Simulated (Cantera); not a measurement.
A perfectly stirred reactor is fed with C₂H₄ : O₂ : N₂ = 1 : 3.8 : 14.3 (molar parts), at 8250 Torr; it is adiabatic with a 325 K inlet, and is followed from long to short residence time, starting on the burning branch (τ in s: 0.23, 0.082, 0.03, 0.011, 0.0039, 0.0014, 0.00051, 0.00018, 6.6e-05).

Cantera simulation using GRI-Mech 3.0 (53 species, 325 reactions); the numbers are that mechanism's predictions, not measurements. GRI-Mech 3.0 was tuned for natural gas; its chemistry of ethylene as a main component is partial and can be far from experiment.

**Question.** What does this change do: O2 3.8 to 5.4 parts?

**Answer.** 
```
quantity                                                                          before                                   after
------------------------------------------------  --------------------------------------  --------------------------------------
blow-out, bracketed by the residence times tried  burning at 66.0 µs, the shortest tried  burning at 66.0 µs, the shortest tried
x(C₂H₄) at τ = 0.230 s                                                           1.70e-7                                 2.35e-7
x(O₂) at τ = 0.230 s                                                              0.0403                                   0.115
x(H) at τ = 0.230 s                                                              2.03e-5                                 5.01e-6
x(C₂H) at τ = 0.230 s                                                           7.33e-10                                2.77e-10
x(H₂O) at τ = 0.230 s                                                              0.104                                  0.0959
x(C₂H₄) at τ = 3.90 ms                                                           7.69e-6                                 1.03e-5
x(O₂) at τ = 3.90 ms                                                              0.0421                                   0.116
x(H) at τ = 3.90 ms                                                              4.41e-5                                 1.24e-5
x(C₂H) at τ = 3.90 ms                                                            3.25e-8                                 1.23e-8
x(H₂O) at τ = 3.90 ms                                                              0.103                                  0.0956
```
